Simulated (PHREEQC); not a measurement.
PHREEQC input (ion-association model, wateq4f.dat):

```
SOLUTION 1
  temp 25
  units mg/L
  pH 3.88
  pe 10.3
  Na 170
  K 15.6
  Ca 501
  Mg 3.12
  Cl 100
  S(6) 1370 as SO4
  Zn 3.07
END
```

Output (species under 1e-12 mol/kgw left out):

```
Initial solution 1.

-----------------------------Solution composition------------------------------

	Elements           Molality       Moles

	Ca                1.253e-02   1.253e-02
	Cl                2.827e-03   2.827e-03
	K                 3.998e-04   3.998e-04
	Mg                1.286e-04   1.286e-04
	Na                7.411e-03   7.411e-03
	S(6)              1.429e-02   1.429e-02
	Zn                4.707e-05   4.707e-05

----------------------------Description of solution----------------------------

                                       pH  =   3.880
                                       pe  =  10.300
                        Activity of water  =   0.999
                 Ionic strength (mol/kgw)  =   4.266e-02
                       Mass of water (kg)  =   1.000e+00
                 Total alkalinity (eq/kg)  =  -2.313e-04
                       Temperature (°C)  =  25.00
                  Electrical balance (eq)  =   2.036e-03
 Percent error, 100*(Cat-|An|)/(Cat+|An|)  =   4.23
                               Iterations  =   5
                                  Total H  = 1.110127e+02
                                  Total O  = 5.556339e+01

----------------------------Distribution of species----------------------------

                                               Log       Log       Log    mole V
   Species          Molality    Activity  Molality  Activity     Gamma  cm³/mol

   H+              1.533e-04   1.318e-04    -3.815    -3.880    -0.065      0.00
   OH-             9.233e-11   7.590e-11   -10.035   -10.120    -0.085     (0)
   H2O             5.551e+01   9.994e-01     1.744    -0.000     0.000     18.07
Ca            1.253e-02
   Ca+2            8.530e-03   4.201e-03    -2.069    -2.377    -0.308     (0)
   CaSO4           3.994e-03   4.033e-03    -2.399    -2.394     0.004     (0)
   CaHSO4+         3.751e-06   3.115e-06    -5.426    -5.507    -0.081     (0)
   CaOH+           6.280e-12   5.286e-12   -11.202   -11.277    -0.075     (0)
Cl            2.827e-03
   Cl-             2.827e-03   2.327e-03    -2.549    -2.633    -0.084     (0)
   ZnCl+           1.111e-07   9.182e-08    -6.954    -7.037    -0.083     (0)
   ZnCl2           2.216e-10   2.237e-10    -9.655    -9.650     0.004     (0)
   ZnOHCl          8.481e-12   8.565e-12   -11.072   -11.067     0.004     (0)
K             3.998e-04
   K+              3.870e-04   3.186e-04    -3.412    -3.497    -0.084     (0)
   KSO4-           1.286e-05   1.077e-05    -4.891    -4.968    -0.077     (0)
Mg            1.286e-04
   Mg+2            8.234e-05   4.143e-05    -4.084    -4.383    -0.298     (0)
   MgSO4           4.627e-05   4.673e-05    -4.335    -4.330     0.004     (0)
   MgOH+           1.349e-12   1.140e-12   -11.870   -11.943    -0.073     (0)
Na            7.411e-03
   Na+             7.237e-03   6.024e-03    -2.140    -2.220    -0.080     (0)
   NaSO4-          1.735e-04   1.453e-04    -3.761    -3.838    -0.077     (0)
S(6)          1.429e-02
   SO4-2           9.969e-03   4.812e-03    -2.001    -2.318    -0.316     (0)
   CaSO4           3.994e-03   4.033e-03    -2.399    -2.394     0.004     (0)
   NaSO4-          1.735e-04   1.453e-04    -3.761    -3.838    -0.077     (0)
   HSO4-           7.426e-05   6.167e-05    -4.129    -4.210    -0.081     (0)
   MgSO4           4.627e-05   4.673e-05    -4.335    -4.330     0.004     (0)
   ZnSO4           1.638e-05   1.654e-05    -4.786    -4.782     0.004     (0)
   KSO4-           1.286e-05   1.077e-05    -4.891    -4.968    -0.077     (0)
   CaHSO4+         3.751e-06   3.115e-06    -5.426    -5.507    -0.081     (0)
   Zn(SO4)2-2      1.361e-06   6.468e-07    -5.866    -6.189    -0.323     (0)
Zn            4.707e-05
   Zn+2            2.922e-05   1.466e-05    -4.534    -4.834    -0.299     (0)
   ZnSO4           1.638e-05   1.654e-05    -4.786    -4.782     0.004     (0)
   Zn(SO4)2-2      1.361e-06   6.468e-07    -5.866    -6.189    -0.323     (0)
   ZnCl+           1.111e-07   9.182e-08    -6.954    -7.037    -0.083     (0)
   ZnCl2           2.216e-10   2.237e-10    -9.655    -9.650     0.004     (0)
   ZnOH+           1.468e-10   1.219e-10    -9.833    -9.914    -0.081     (0)
   ZnOHCl          8.481e-12   8.565e-12   -11.072   -11.067     0.004     (0)

------------------------------Saturation indices-------------------------------

  Phase               SI** log IAP   log K(298 K,   1 atm)

  Bianchite        -5.39     -7.15   -1.76  ZnSO4:6H2O
  Brucite         -13.46      3.38   16.84  Mg(OH)2
  Epsomite         -4.56     -6.70   -2.14  MgSO4:7H2O
  Goslarite        -5.19     -7.15   -1.96  ZnSO4:7H2O
  Gypsum           -0.11     -4.69   -4.58  CaSO4:2H2O
  H2(g)           -28.36    -31.51   -3.15  H2
  H2O(g)           -1.51     -0.00    1.51  H2O
  Halite           -6.44     -4.85    1.58  NaCl
  Mirabilite       -5.65     -6.76   -1.11  Na2SO4:10H2O
  O2(g)           -26.47    -29.36   -2.89  O2
  Portlandite     -17.42      5.38   22.80  Ca(OH)2
  Thenardite       -6.58     -6.76   -0.18  Na2SO4
  Zincite(c)       -8.21      2.93   11.14  ZnO
  Zincosite       -10.16     -7.15    3.01  ZnSO4
  Zn(OH)2-a        -9.52      2.93   12.45  Zn(OH)2
  Zn(OH)2-b        -8.82      2.93   11.75  Zn(OH)2
  Zn(OH)2-c        -9.27      2.93   12.20  Zn(OH)2
  Zn(OH)2-e        -8.57      2.93   11.50  Zn(OH)2
  Zn(OH)2-g        -8.78      2.93   11.71  Zn(OH)2
  Zn2(OH)2SO4     -11.73     -4.23    7.50  Zn2(OH)2SO4
  Zn2(OH)3Cl      -15.86     -0.66   15.20  Zn2(OH)3Cl
  Zn3O(SO4)2      -30.40    -11.38   19.02  ZnO:2ZnSO4
  Zn4(OH)6SO4     -26.77      1.63   28.40  Zn4(OH)6SO4
  Zn5(OH)8Cl2     -36.90      1.60   38.50  Zn5(OH)8Cl2
  ZnCl2           -17.13    -10.10    7.03  ZnCl2
  ZnMetal         -51.19    -25.43   25.76  Zn
  ZnO(a)           -8.38      2.93   11.31  ZnO
  ZnSO4:H2O        -6.58     -7.15   -0.57  ZnSO4:H2O

**For a gas, SI = log10(fugacity). Fugacity = pressure * phi / 1 atm.
  For ideal gases, phi = 1.
```

Precipitation was switched off in this run. Complexes and solids missing from the database can't appear. Rows of some solids may be left out of the saturation table.
